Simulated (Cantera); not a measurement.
Standard-state values (1 bar) from the NASA 1993 polynomials, evaluated with Cantera. Values are per mole of reaction as written; species without (g) are pure solids or liquids, kept so even where they would boil at 1 bar.

4 CH₂Cl₂(g) + 2 H₂(g) + Ti = 4 CH₃Cl(g) + TiCl₄

```json
[
 {"T (K)": "350", "ΔH° (kJ)": "-749.5", "ΔS° (J/K)": "-181.1", "ΔG° (kJ)": "-686.1", "log10 K": "102.39"},
 {"T (K)": "375", "ΔH° (kJ)": "-749.0", "ΔS° (J/K)": "-179.9", "ΔG° (kJ)": "-681.6", "log10 K": "94.94"},
 {"T (K)": "400", "ΔH° (kJ)": "-748.6", "ΔS° (J/K)": "-178.8", "ΔG° (kJ)": "-677.1", "log10 K": "88.42"},
 {"T (K)": "425", "ΔH° (kJ)": "-748.2", "ΔS° (J/K)": "-177.9", "ΔG° (kJ)": "-672.6", "log10 K": "82.67"},
 {"T (K)": "450", "ΔH° (kJ)": "-747.8", "ΔS° (J/K)": "-177.0", "ΔG° (kJ)": "-668.2", "log10 K": "77.56"},
 {"T (K)": "475", "ΔH° (kJ)": "-747.5", "ΔS° (J/K)": "-176.2", "ΔG° (kJ)": "-663.8", "log10 K": "72.99"},
 {"T (K)": "500", "ΔH° (kJ)": "-747.1", "ΔS° (J/K)": "-175.4", "ΔG° (kJ)": "-659.4", "log10 K": "68.88"},
 {"T (K)": "525", "ΔH° (kJ)": "(withheld)", "ΔS° (J/K)": "(withheld)", "ΔG° (kJ)": "(withheld)", "log10 K": "(withheld)"},
 {"T (K)": "550", "ΔH° (kJ)": "(withheld)", "ΔS° (J/K)": "(withheld)", "ΔG° (kJ)": "(withheld)", "log10 K": "(withheld)"}
]
```

Q: Complete the blanks.

A: 
- 525, ΔH° (kJ): -746.7
- 525, ΔS° (J/K): -174.7
- 525, ΔG° (kJ): -655.0
- 525, log10 K: 65.17
- 550, ΔH° (kJ): -746.3
- 550, ΔS° (J/K): -173.9
- 550, ΔG° (kJ): -650.7
- 550, log10 K: 61.79
